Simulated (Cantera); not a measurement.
Input (Python, Cantera):

```python
import numpy as np
import cantera as ct

gas = ct.Solution("gri30.yaml")


def delay(T, t_max=10):
    gas.TPX = T, 2800000, {'C2H4': 1, 'O2': 2.5, 'N2': 14.5}
    reactor = ct.IdealGasConstPressureReactor(gas, clone=False)
    net = ct.ReactorNet([reactor])
    net.rtol, net.atol = 1e-8, 1e-16
    while net.time < t_max:
        t_old, T_old = net.time, reactor.T
        net.step()
        if reactor.T > T + 400:  # ignition: a rise of 400 K
            return t_old + (T + 400 - T_old) / (reactor.T - T_old) * (net.time - t_old)
    return np.nan


taus = []
for T in [1250, 1350, 1450, 1550, 1650, 1750, 1850, 1950]:
    taus.append(delay(T))
    print(f"T0 = {T:6g} K   tau = {taus[-1]:.4e} s")
```

Output:

```
T0 =   1250 K   tau = 4.2260e-04 s
T0 =   1350 K   tau = 5.6317e-05 s
T0 =   1450 K   tau = 1.0027e-05 s
T0 =   1550 K   tau = 2.9609e-06 s
T0 =   1650 K   tau = 1.4780e-06 s
T0 =   1750 K   tau = 9.3097e-07 s
T0 =   1850 K   tau = 6.5551e-07 s
T0 =   1950 K   tau = 4.9148e-07 s
```

Model: GRI-Mech 3.0 (53 species, 325 reactions), integrated in Cantera. GRI-Mech 3.0 was tuned for natural gas; its chemistry of ethylene as a main component is partial and can be far from experiment. The pressure lies above the range GRI-Mech 3.0 was tuned for (to about 10 atm).
